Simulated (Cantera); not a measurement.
# Counterflow diffusion flame

A counterflow diffusion flame at 0.809 atm, nozzles 20 mm apart: fuel side 100 % C₂H₄ at 348 K, oxidiser side 19.0 % O₂, 81.0 % N₂ at 625 K, fuel mass flux 1.2 times the oxidiser's; mixture-averaged transport, no radiation.

Cantera simulation using GRI-Mech 3.0 (53 species, 325 reactions); the numbers are that mechanism's predictions, not measurements. GRI-Mech 3.0 was tuned for natural gas; its chemistry of ethylene as a main component is partial and can be far from experiment. GRI-Mech 3.0 has no aromatics or soot, which form on the fuel side of real flames. The maximum strain rate includes the flame's own expansion and is several times the mean.

```
oxidiser flux (kg/m²/s)  max strain (1/s)  mean strain (1/s)  T max (K)  peak x OH  peak x H  peak x NO  peak x CO  peak x C₂H₂
-----------------------  ----------------  -----------------  ---------  ---------  --------  ---------  ---------  -----------
0.2                                   225               37.1       2167    0.00819   0.00564   0.000390     0.0897       0.0837
0.27                                  297               50.1       2151    0.00814   0.00594   0.000372     0.0886       0.0830
0.35                                  377               65.0       2138    0.00808   0.00620   0.000355     0.0877       0.0824
0.45                                  475               83.5       2126    0.00803   0.00646   0.000338     0.0870       0.0818
0.58                                  600                108       2113    0.00796   0.00673   0.000319     0.0864       0.0811
0.76                                  769                141       2098    0.00784   0.00698   0.000295     0.0859       0.0802
0.98                                  972                182       2082    0.00768   0.00720   0.000270     0.0855       0.0792
1.3                                  1260                241       2062    0.00746   0.00740   0.000239     0.0852       0.0774
```
x: mole fraction; the columns are a selection and need not sum to one.
